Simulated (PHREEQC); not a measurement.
PHREEQC input (ion-association model, phreeqc.dat):

```
SOLUTION 1
  temp 25
  units mol/kgw
  pH 7 charge
  Cl 0.0045
  Na 0.0045
END
SELECTED_OUTPUT 1
  -reset false
  -pH true
  -pe true
  -ionic_strength true
  -water true
  -totals Cl Na Si
  -molalities H+ Na+ H4SiO4 Cl- OH- O2 NaOH H3SiO4- H2SiO4-2
  -equilibrium_phases Quartz
  -saturation_indices SiO2(a) Halite
PRINT
  -reset false
USE solution 1
REACTION_TEMPERATURE 1
  10 18 26 34 42 50 58 66 74 82 90
EQUILIBRIUM_PHASES 1
  Quartz 0 0.5
  O2(g) -0.68 10
END
```

Selected output (columns that matter, 11 of 11 rows; T (°C) added in front):

```
T (°C)	pH	mu	Cl	Na	Si	m_H+	m_Na+	m_H4SiO4	m_Cl-	m_OH-	Quartz	si_SiO2(a)	si_Halite
10	7.0467	0.0045001	0.0045	0.0045	6.1214e-05	9.5766e-08	0.0045	6.1153e-05	0.0045	3.5175e-08	0.49994	-1.3713	-6.312
18	6.9077	0.0045001	0.0045	0.0045	8.2012e-05	1.3199e-07	0.0045	8.1931e-05	0.0045	5.059e-08	0.49992	-1.3152	-6.3197
26	6.7794	0.0045002	0.0045	0.0045	0.00010817	1.7751e-07	0.0045	0.00010806	0.0045	7.0685e-08	0.49989	-1.2621	-6.3271
34	6.6607	0.0045003	0.0045	0.0045	0.00014063	2.3351e-07	0.0045	0.00014049	0.0045	9.6192e-08	0.49986	-1.2118	-6.3342
42	6.5507	0.0045003	0.0045	0.0045	0.00018041	3.0108e-07	0.0045	0.00018023	0.0045	1.2778e-07	0.49982	-1.164	-6.3411
50	6.4488	0.0045004	0.0045	0.0045	0.0002286	3.8116e-07	0.0045	0.00022838	0.0045	1.6604e-07	0.49977	-1.1186	-6.3477
58	6.3541	0.0045005	0.0045	0.0045	0.00028636	4.7454e-07	0.0045	0.0002861	0.0045	2.1142e-07	0.49971	-1.0754	-6.3542
66	6.2661	0.0045006	0.0045001	0.0045001	0.00035493	5.8176e-07	0.0045001	0.00035462	0.0045001	2.642e-07	0.49965	-1.0343	-6.3604
74	6.1844	0.0045008	0.0045001	0.0045001	0.00043559	7.0311e-07	0.0045001	0.00043521	0.0045001	3.2449e-07	0.49956	-0.995	-6.3665
82	6.1084	0.0045009	0.0045001	0.0045001	0.00052967	8.3862e-07	0.0045001	0.00052922	0.0045001	3.9219e-07	0.49947	-0.9575	-6.3724
90	6.0378	0.0045011	0.0045001	0.0045001	0.00063854	9.8801e-07	0.0045001	0.00063802	0.0045001	4.6695e-07	0.49936	-0.9216	-6.3782
```

At this temperature some constants are extrapolated from 25 °C, and those without enthalpy data are left unchanged.
